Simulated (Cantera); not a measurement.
Charge: 1 mol Ti(NMe₂)₄, 15 mol H₂, at 1050 K and 255 Torr.

These are equilibrium values from Cantera (NASA tables, ideal gas, pure condensed phases), not measurements of a reactor. Candidate condensed phases: C, C₆H₆, C₇H₈, C₈H₁₈, Ti, TiC, TiN; 93 gas species. The feed counts by its element totals alone. TiN: taken at fixed stoichiometry. Rates play no part.

Base state: H₂ 0.930, N₂ 0.0535, CH₄ 0.0168, NH₃ 2.99e-5 (mole fractions); condensed: C(graphite) + TiN(s).

What changes in the equilibrium state with this change: Ti(NMe₂)₄ replaced by Ti?


```tsv
species	before	after
H₂	0.930	1.00
N₂	0.0535	0
CH₄	0.0168	0
NH₃	2.99e-5	0
C(graphite), mol	7.53	0
TiN(s), mol	1.00	0
Ti(α), mol	0	1.00
```
